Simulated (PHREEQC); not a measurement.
Part of a PHREEQC output (ion-association model, wateq4f.dat) (species under 1e-09 mol/kgw left out):

```
Initial solution 1.

-----------------------------Solution composition------------------------------

	Elements           Molality       Moles

	Fe(2)             2.100e-03   2.100e-03
	Mg                3.300e-04   3.300e-04
	S(6)              2.430e-03   2.430e-03

----------------------------Description of solution----------------------------

                                       pH  =   6.382      Charge balance
                                       pe  =   4.000
                        Activity of water  =   1.000
                 Ionic strength (mol/kgw)  =   8.425e-03
                       Mass of water (kg)  =   1.000e+00
                 Total alkalinity (eq/kg)  =   9.834e-17
                       Temperature (°C)  =  15.00
                  Electrical balance (eq)  =  -3.813e-15
 Percent error, 100*(Cat-|An|)/(Cat+|An|)  =  -0.00
                               Iterations  =   4
                                  Total H  = 1.110124e+02
                                  Total O  = 5.551594e+01

----------------------------Distribution of species----------------------------

                                               Log       Log       Log    mole V
   Species          Molality    Activity  Molality  Activity     Gamma  cm³/mol

   H+              4.512e-07   4.151e-07    -6.346    -6.382    -0.036      0.00
   OH-             1.195e-08   1.086e-08    -7.923    -7.964    -0.042     (0)
   H2O             5.551e+01   9.999e-01     1.744    -0.000     0.000     18.03
Fe(2)         2.100e-03
   Fe+2            1.827e-03   1.275e-03    -2.738    -2.894    -0.156     (0)
   FeSO4           2.727e-04   2.732e-04    -3.564    -3.564     0.001     (0)
   FeOH+           4.917e-07   4.484e-07    -6.308    -6.348    -0.040     (0)
Mg            3.300e-04
   Mg+2            2.792e-04   1.947e-04    -3.554    -3.711    -0.156     (0)
   MgSO4           5.081e-05   5.091e-05    -4.294    -4.293     0.001     (0)
S(6)          2.430e-03
   SO4-2           2.106e-03   1.456e-03    -2.676    -2.837    -0.161     (0)
   FeSO4           2.727e-04   2.732e-04    -3.564    -3.564     0.001     (0)
   MgSO4           5.081e-05   5.091e-05    -4.294    -4.293     0.001     (0)
   HSO4-           5.234e-08   4.767e-08    -7.281    -7.322    -0.041     (0)

------------------------------Saturation indices-------------------------------

  Phase               SI** log IAP   log K(288 K,   1 atm)

  Brucite          -8.48      9.05   17.53  Mg(OH)2
  Epsomite         -4.34     -6.55   -2.21  MgSO4:7H2O
  H2(g)           -20.76    -23.87   -3.11  H2
  H2O(g)           -1.78     -0.00    1.78  H2O
  Melanterite      -3.39     -5.73   -2.34  FeSO4:7H2O
  O2(g)           -45.17    -47.98   -2.81  O2

**For a gas, SI = log10(fugacity). Fugacity = pressure * phi / 1 atm.
  For ideal gases, phi = 1.
```

Problem. What share of the S does its main species hold, and what mean charge does dissolved S carry?

Solution. SO4-2 holds 87 % of the S; over all its species the charge per S is -1.73.

Precipitation was switched off in this run. Complexes and solids missing from the database can't appear. Rows of some solids may be left out of the saturation table. The pe isn't typed and stays at its default of 4, so the indices of metals, sulfur and redox gases mean little. Solids whose constants lack an enthalpy keep their 25 °C log K in the table.
